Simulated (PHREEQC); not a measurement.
PHREEQC input (ion-association model, wateq4f.dat):

```
SOLUTION 1
  temp 85
  units mmol/kgw
  pH 7 charge
  K 5
END
```

Output (species under 1e-12 mol/kgw left out):

```
Initial solution 1.

-----------------------------Solution composition------------------------------

	Elements           Molality       Moles

	K                 5.000e-03   5.000e-03

----------------------------Description of solution----------------------------

                                       pH  =  10.180      Charge balance
                                       pe  =   4.000
                        Activity of water  =   1.000
                 Ionic strength (mol/kgw)  =   5.000e-03
                       Mass of water (kg)  =   1.000e+00
                 Total alkalinity (eq/kg)  =   5.000e-03
                       Temperature (°C)  =  85.00
                  Electrical balance (eq)  =   0.000e+00
 Percent error, 100*(Cat-|An|)/(Cat+|An|)  =   0.00
                               Iterations  =   8
                                  Total H  = 1.110174e+02
                                  Total O  = 5.551122e+01

----------------------------Distribution of species----------------------------

                                               Log       Log       Log    mole V
   Species          Molality    Activity  Molality  Activity     Gamma  cm³/mol

   OH-             5.000e-03   4.584e-03    -2.301    -2.339    -0.038     (0)
   H+              7.133e-11   6.601e-11   -10.147   -10.180    -0.034      0.00
   H2O             5.551e+01   9.998e-01     1.744    -0.000     0.000     18.60
K             5.000e-03
   K+              5.000e-03   4.585e-03    -2.301    -2.339    -0.038     (0)

------------------------------Saturation indices-------------------------------

  Phase               SI** log IAP   log K(358 K,   1 atm)

  H2(g)           -28.36    -31.73   -3.37  H2
  H2O(g)           -0.22     -0.00    0.22  H2O
  O2(g)            -9.70    -12.81   -3.11  O2

**For a gas, SI = log10(fugacity). Fugacity = pressure * phi / 1 atm.
  For ideal gases, phi = 1.
```

Precipitation was switched off in this run. Constants without temperature data keep their 25 °C values here. Rows of some solids may be left out of the saturation table. The pe isn't typed and stays at its default of 4, so the indices of metals, sulfur and redox gases mean little. Solids whose constants lack an enthalpy keep their 25 °C log K in the table.
